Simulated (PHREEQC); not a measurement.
PHREEQC input (ion-association model, phreeqc.dat):

```
SOLUTION 1
  temp 40
  units mol/kgw
  pH 7 charge
  S(6) 0.081036
  Cu(2) 0.081
  Cl 0.00021
  Na 7.2e-05
END
```

Output (species under 1e-08 mol/kgw left out):

```
Initial solution 1.

-----------------------------Solution composition------------------------------

	Elements           Molality       Moles

	Cl                2.100e-04   2.100e-04
	Cu(2)             8.100e-02   8.100e-02
	Na                7.200e-05   7.200e-05
	S(6)              8.104e-02   8.104e-02

----------------------------Description of solution----------------------------

                                       pH  =   4.144      Charge balance
                                       pe  =   4.000
    Specific Conductance (µS/cm,  40°C)  = 9896
                        Density (g/cm³)  =   1.00483
                               Volume (L)  =   1.00807
                        Activity of water  =   0.998
                 Ionic strength (mol/kgw)  =   1.684e-01
                       Mass of water (kg)  =   1.000e+00
                 Total alkalinity (eq/kg)  =  -2.100e-04
                       Temperature (°C)  =  40.00
                  Electrical balance (eq)  =  -2.057e-14
 Percent error, 100*(Cat-|An|)/(Cat+|An|)  =  -0.00
                               Iterations  =   9
                                  Total H  = 1.110127e+02
                                  Total O  = 5.583041e+01

----------------------------Distribution of species----------------------------

                                               Log       Log       Log    mole V
   Species          Molality    Activity  Molality  Activity     Gamma  cm³/mol

   H+              8.972e-05   7.179e-05    -4.047    -4.144    -0.097      0.00
   H2O             5.551e+01   9.979e-01     1.744    -0.001     0.000     18.16
Cl            2.100e-04
   Cl-             1.951e-04   1.410e-04    -3.710    -3.851    -0.141     18.68
   CuCl+           1.486e-05   1.078e-05    -4.828    -4.967    -0.139     -2.03
Cu(2)         8.100e-02
   Cu+2            4.206e-02   1.412e-02    -1.376    -1.850    -0.474    -25.94
   CuSO4           3.888e-02   4.042e-02    -1.410    -1.393     0.017     14.62
   Cu2(OH)2+2      2.221e-05   6.958e-06    -4.653    -5.158    -0.504     (0)
   CuCl+           1.486e-05   1.078e-05    -4.828    -4.967    -0.139     -2.03
   CuOH+           2.705e-06   1.962e-06    -5.568    -5.707    -0.139     (0)
   Cu(OH)2         5.482e-08   5.699e-08    -7.261    -7.244     0.017     (0)
Na            7.200e-05
   Na+             6.731e-05   5.053e-05    -4.172    -4.296    -0.125     -0.36
   NaSO4-          4.687e-06   3.522e-06    -5.329    -5.453    -0.124     16.67
S(6)          8.104e-02
   SO4-2           4.198e-02   1.270e-02    -1.377    -1.896    -0.519     17.42
   CuSO4           3.888e-02   4.042e-02    -1.410    -1.393     0.017     14.62
   HSO4-           1.675e-04   1.253e-04    -3.776    -3.902    -0.126     41.40
   NaSO4-          4.687e-06   3.522e-06    -5.329    -5.453    -0.124     16.67

------------------------------Saturation indices-------------------------------

  Phase               SI** log IAP   log K(313 K,   1 atm)

  H2(g)           -16.37    -19.50   -3.13  H2
  H2O(g)           -1.14     -0.00    1.14  H2O
  Halite           -9.73     -8.15    1.58  NaCl
  O2(g)           -45.79    -48.77   -2.98  O2

**For a gas, SI = log10(fugacity). Fugacity = pressure * phi / 1 atm.
  For ideal gases, phi = 1.
```

Precipitation was switched off in this run. At this temperature some constants are extrapolated from 25 °C, and those without enthalpy data are left unchanged. Rows of some solids may be left out of the saturation table. The pe isn't typed and stays at its default of 4, so the indices of metals, sulfur and redox gases mean little. Solids whose constants lack an enthalpy keep their 25 °C log K in the table.
